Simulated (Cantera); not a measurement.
An isothermal, constant-pressure homogeneous reactor starts with C2H6 : O2 : N2 = 0.018 : 0.006 : 1 (molar parts), equivalence ratio 10, at 1575 K and 100000 Pa. Integrator tolerance rtol = 1e-08.

Model: GRI-Mech 3.0 (53 species, 325 reactions), integrated in Cantera. GRI-Mech 3.0 stops at C3 and has no aromatics, soot or wall deposition, so with more carbon than oxygen in the feed, carbon stays in small species such as C2H2 where larger ones or solid carbon would form.

Question: What does this change do: 0.054 parts CH4 added?

Answer: 
| quantity | before | after |
|---|---|---|
| x(C2H6) at 1.00 s | 3.85e-7 (gas-phase equilibrium 1.56e-9) | 2.00e-6 (gas-phase equilibrium 6.83e-8) |
| x(O2) at 1.00 s | <1e-12 (gas-phase equilibrium <1e-12) | <1e-12 (gas-phase equilibrium <1e-12) |
| x(H2O2) at 1.00 s | <1e-12 (gas-phase equilibrium <1e-12) | <1e-12 (gas-phase equilibrium <1e-12) |
| x(N2O) at 1.00 s | <1e-12 (gas-phase equilibrium <1e-12) | <1e-12 (gas-phase equilibrium <1e-12) |
| x(C2H4) at 1.00 s | 5.56e-5 (gas-phase equilibrium 7.95e-6) | 0.000392 (gas-phase equilibrium 0.000133) |
| x(CO2) at 1.00 s | 0.000315 (gas-phase equilibrium 1.05e-9) | 0.000106 (gas-phase equilibrium 5.58e-10) |
| x(NO) at 1.00 s | 7.86e-9 (gas-phase equilibrium <1e-12) | 5.86e-11 (gas-phase equilibrium <1e-12) |

Question: What does this change do: C2H6 0.018 to 0.13 parts?

Answer: 
| quantity | before | after |
|---|---|---|
| x(C2H6) at 1.00 s | 3.85e-7 (gas-phase equilibrium 1.56e-9) | 3.05e-6 (gas-phase equilibrium 9.30e-7) |
| x(O2) at 1.00 s | <1e-12 (gas-phase equilibrium <1e-12) | <1e-12 (gas-phase equilibrium <1e-12) |
| x(H2O2) at 1.00 s | <1e-12 (gas-phase equilibrium <1e-12) | <1e-12 (gas-phase equilibrium <1e-12) |
| x(N2O) at 1.00 s | <1e-12 (gas-phase equilibrium <1e-12) | <1e-12 (gas-phase equilibrium <1e-12) |
| x(C2H4) at 1.00 s | 5.56e-5 (gas-phase equilibrium 7.95e-6) | 0.00194 (gas-phase equilibrium 0.00103) |
| x(CO2) at 1.00 s | 0.000315 (gas-phase equilibrium 1.05e-9) | 2.99e-5 (gas-phase equilibrium 2.50e-10) |
| x(NO) at 1.00 s | 7.86e-9 (gas-phase equilibrium <1e-12) | 5.74e-12 (gas-phase equilibrium <1e-12) |
